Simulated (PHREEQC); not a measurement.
Model water analysis in mmol/kgw, 40 °C, pH 4, pe 10.2:

| constituent | mmol/kgw |
|---|---|
| Na | 81.6 |
| K | 0.00711 |
| Ca | 1.85 |
| Mg | 32.6 |
| Cl | 11.9 |
| S(6) | 67.1 |
| Sr | 1.28 |
| Al | 0.0759 |

Valence states are taken as typed.

All values are PHREEQC results (ion-association model, wateq4f.dat), not measurements.

Each row changes one thing in this solution. No solid was allowed to form.

```
case                                             ionic strength (mol/kgw)  Na+ (mol/kgw)  SO4-2 (mol/kgw)  MgSO4 (mol/kgw)  Mg+2 (mol/kgw)  NaSO4- (mol/kgw)  SI of Gypsum (CaSO4:2H2O)  SI of Celestite (SrSO4)
-----------------------------------------------  ------------------------  -------------  ---------------  ---------------  --------------  ----------------  -------------------------  -----------------------
as made                                                             0.158         0.0764           0.0407           0.0193          0.0133           0.00524                      -0.80                    +1.13
all concentrations times 3 at the same typed pH                     0.423          0.218            0.104           0.0646          0.0332        (withheld)                      -0.25                    +1.69
Cl from 11.9 to 5.95 mmol/kgw                                  (withheld)         0.0763           0.0406       (withheld)          0.0132        (withheld)                      -0.80                    +1.14
```

Problem. Complete the blanks.

Solution. 
- all concentrations times 3 at the same typed pH, NaSO4- (mol/kgw): 0.0267
- Cl from 11.9 to 5.95 mmol/kgw, ionic strength (mol/kgw): 0.155
- Cl from 11.9 to 5.95 mmol/kgw, MgSO4 (mol/kgw): 0.0194
- Cl from 11.9 to 5.95 mmol/kgw, NaSO4- (mol/kgw): 0.00527

Some of these states are supersaturated (in Celestite, for instance). At this temperature some constants are extrapolated from 25 °C, and those without enthalpy data are left unchanged.
